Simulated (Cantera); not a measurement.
Cantera run:

```python
import numpy as np
import cantera as ct

gas_names = """
    H HNO HNO2 HNO3 HO2 H2 H2O H2O2 N NH NH2 NH3 NH2OH NO NO2 NO3 N2 N2H2 N2H4 N2O O OH O2 O3 Si SiH
    SiH2 SiH3 SiH4 SiN SiO SiO2 Si2 Si2N Si3
""".split()
cond_names = """
    H2O(s) H2O(L) Si(cr) Si(L) SiO2(Lqz) SiO2(hqz) SiO2(L) Si2N2O(s) Si3N4(a)
""".split()


# ... load() reads the species with a 1 bar reference pressure and builds the phases ...
atoms = {
    'Si3N4': {'Si': 3, 'N': 4},
    'H2O': {'H': 2, 'O': 1},
    'N2': {'N': 2},
}
top_T = {'Si2N2O(s)': 2100, 'Si3N4(a)': 2400}  # K; cautious upper limits of use, not melting points


# ... equilibrate(T, P, feed) seeds the gas with the atoms and calls Mixture.equilibrate('TP', solver="vcs", rtol=1e-11, max_steps=5000) ...
results = []
P = 3300  # Pa
for T in [1125, 1200, 1275, 1350, 1425, 1500, 1575, 1650, 1725, 1800, 1875, 1950]:
    for m in [1.9, 2.5, 3.2, 4.2, 5.4, 7, 9.1, 12, 15, 20, 26]:
        feed = {'Si3N4': 1, 'H2O': m, 'N2': 9.5}  # mol
        mix = equilibrate(T, P, feed)
        results.append((T, P, feed, dict(zip(mix.species_names, mix.species_moles))))

for T, P, feed, n in results:
    print(f"{T:7g} {feed['H2O']:10.4g}  " + (" + ".join(c for c in cond_names if n.get(c, 0) > 1e-12) or "gas only"))
```

It prints:

```
   1125        1.9  SiO2(hqz) + Si2N2O(s)
   1125        2.5  SiO2(hqz) + Si2N2O(s)
   1125        3.2  SiO2(hqz) + Si2N2O(s)
   1125        4.2  SiO2(hqz) + Si2N2O(s)
   1125        5.4  SiO2(hqz) + Si2N2O(s)
   1125          7  SiO2(hqz)
   1125        9.1  SiO2(hqz)
   1125         12  SiO2(hqz)
   1125         15  SiO2(hqz)
   1125         20  SiO2(hqz)
   1125         26  SiO2(hqz)
   1200        1.9  SiO2(hqz) + Si2N2O(s)
   1200        2.5  SiO2(hqz) + Si2N2O(s)
   1200        3.2  SiO2(hqz) + Si2N2O(s)
   1200        4.2  SiO2(hqz) + Si2N2O(s)
   1200        5.4  SiO2(hqz) + Si2N2O(s)
   1200          7  SiO2(hqz)
   1200        9.1  SiO2(hqz)
   1200         12  SiO2(hqz)
   1200         15  SiO2(hqz)
   1200         20  SiO2(hqz)
   1200         26  SiO2(hqz)
   1275        1.9  SiO2(hqz) + Si2N2O(s)
   1275        2.5  SiO2(hqz) + Si2N2O(s)
   1275        3.2  SiO2(hqz) + Si2N2O(s)
   1275        4.2  SiO2(hqz) + Si2N2O(s)
   1275        5.4  SiO2(hqz) + Si2N2O(s)
   1275          7  SiO2(hqz)
   1275        9.1  SiO2(hqz)
   1275         12  SiO2(hqz)
   1275         15  SiO2(hqz)
   1275         20  SiO2(hqz)
   1275         26  SiO2(hqz)
   1350        1.9  SiO2(hqz) + Si2N2O(s)
   1350        2.5  SiO2(hqz) + Si2N2O(s)
   1350        3.2  SiO2(hqz) + Si2N2O(s)
   1350        4.2  SiO2(hqz) + Si2N2O(s)
   1350        5.4  SiO2(hqz) + Si2N2O(s)
   1350          7  SiO2(hqz)
   1350        9.1  SiO2(hqz)
   1350         12  SiO2(hqz)
   1350         15  SiO2(hqz)
   1350         20  SiO2(hqz)
   1350         26  SiO2(hqz)
   1425        1.9  SiO2(hqz) + Si2N2O(s)
   1425        2.5  SiO2(hqz) + Si2N2O(s)
   1425        3.2  SiO2(hqz) + Si2N2O(s)
   1425        4.2  SiO2(hqz) + Si2N2O(s)
   1425        5.4  SiO2(hqz) + Si2N2O(s)
   1425          7  SiO2(hqz)
   1425        9.1  SiO2(hqz)
   1425         12  SiO2(hqz)
   1425         15  SiO2(hqz)
   1425         20  SiO2(hqz)
   1425         26  SiO2(hqz)
   1500        1.9  SiO2(hqz) + Si2N2O(s)
   1500        2.5  SiO2(hqz) + Si2N2O(s)
   1500        3.2  SiO2(hqz) + Si2N2O(s)
   1500        4.2  SiO2(hqz) + Si2N2O(s)
   1500        5.4  SiO2(hqz) + Si2N2O(s)
   1500          7  SiO2(hqz)
   1500        9.1  SiO2(hqz)
   1500         12  SiO2(hqz)
   1500         15  SiO2(hqz)
   1500         20  SiO2(hqz)
   1500         26  SiO2(hqz)
   1575        1.9  SiO2(hqz) + Si2N2O(s)
   1575        2.5  SiO2(hqz) + Si2N2O(s)
   1575        3.2  SiO2(hqz) + Si2N2O(s)
   1575        4.2  SiO2(hqz) + Si2N2O(s)
   1575        5.4  SiO2(hqz) + Si2N2O(s)
   1575          7  SiO2(hqz)
   1575        9.1  SiO2(hqz)
   1575         12  SiO2(hqz)
   1575         15  SiO2(hqz)
   1575         20  SiO2(hqz)
   1575         26  SiO2(hqz)
   1650        1.9  SiO2(hqz) + Si2N2O(s)
   1650        2.5  SiO2(hqz) + Si2N2O(s)
   1650        3.2  SiO2(hqz) + Si2N2O(s)
   1650        4.2  SiO2(hqz) + Si2N2O(s)
   1650        5.4  SiO2(hqz) + Si2N2O(s)
   1650          7  SiO2(hqz)
   1650        9.1  SiO2(hqz)
   1650         12  SiO2(hqz)
   1650         15  SiO2(hqz)
   1650         20  SiO2(hqz)
   1650         26  SiO2(hqz)
   1725        1.9  SiO2(L) + Si2N2O(s)
   1725        2.5  SiO2(L) + Si2N2O(s)
   1725        3.2  SiO2(L) + Si2N2O(s)
   1725        4.2  SiO2(L) + Si2N2O(s)
   1725        5.4  SiO2(L)
   1725          7  SiO2(L)
   1725        9.1  SiO2(L)
   1725         12  SiO2(L)
   1725         15  SiO2(L)
   1725         20  SiO2(L)
   1725         26  SiO2(L)
   1800        1.9  Si2N2O(s)
   1800        2.5  Si2N2O(s)
   1800        3.2  SiO2(L)
   1800        4.2  SiO2(L)
   1800        5.4  SiO2(L)
   1800          7  SiO2(L)
   1800        9.1  SiO2(L)
   1800         12  SiO2(L)
   1800         15  SiO2(L)
   1800         20  SiO2(L)
   1800         26  SiO2(L)
   1875        1.9  Si2N2O(s)
   1875        2.5  Si2N2O(s)
   1875        3.2  SiO2(L)
   1875        4.2  SiO2(L)
   1875        5.4  SiO2(L)
   1875          7  SiO2(L)
   1875        9.1  SiO2(L)
   1875         12  SiO2(L)
   1875         15  SiO2(L)
   1875         20  SiO2(L)
   1875         26  SiO2(L)
   1950        1.9  Si(L)
   1950        2.5  Si(L)
   1950        3.2  SiO2(L)
   1950        4.2  SiO2(L)
   1950        5.4  SiO2(L)
   1950          7  SiO2(L)
   1950        9.1  SiO2(L)
   1950         12  SiO2(L)
   1950         15  SiO2(L)
   1950         20  SiO2(L)
   1950         26  SiO2(L)
```

Cantera equilibrium calculation (NASA polynomials, part measured and part estimated; ideal gas, pure solids and liquids). Mutual solubility and eutectic melting of coexisting phases are not modelled. The tables hold silica as quartz up to 1696 K and as liquid above; real silica turns to tridymite and cristobalite and melts near 1996 K.
